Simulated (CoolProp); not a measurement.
A single-stage vapour-compression cycle with isopentane: evaporating at 270.15 K (dew point), condensing at 317.15 K (bubble point), superheat 10 K, subcooling 5 K, compressor efficiency 0.6, no pressure losses. Each further row changes one setting.

The numbers come from the reference Helmholtz-energy equation of state, Lemmon 2006 in CoolProp. It is a short technical equation, of lower accuracy than the large ones.

```
case                              cooling COP  pressure ratio  discharge temperature (K)  refrigerating effect (kJ/kg)  volumetric capacity (kJ/m³)
--------------------------------  -----------  --------------  -------------------------  ----------------------------  ---------------------------
as stated                                2.99            5.67                      339.4                           287                          274
evaporating temperature 275.15 K   (withheld)      (withheld)                 (withheld)                    (withheld)                   (withheld)
condensing temperature 312.15 K          3.43      (withheld)                      334.1                           299                          285
subcooling 10 K                          3.11            5.67                      339.4                           299                          285
superheat 20 K                           3.04            5.67                 (withheld)                           303                          279
compressor efficiency 0.5                2.49            5.67                      349.4                           287                          274
```

Q: What belongs in the gaps?

A: 
- evaporating temperature 275.15 K, cooling COP: 3.48
- evaporating temperature 275.15 K, pressure ratio: 4.56
- evaporating temperature 275.15 K, discharge temperature (K): 337.3
- evaporating temperature 275.15 K, refrigerating effect (kJ/kg): 295
- evaporating temperature 275.15 K, volumetric capacity (kJ/m³): 344
- condensing temperature 312.15 K, pressure ratio: 4.85
- superheat 20 K, discharge temperature (K): 349.6
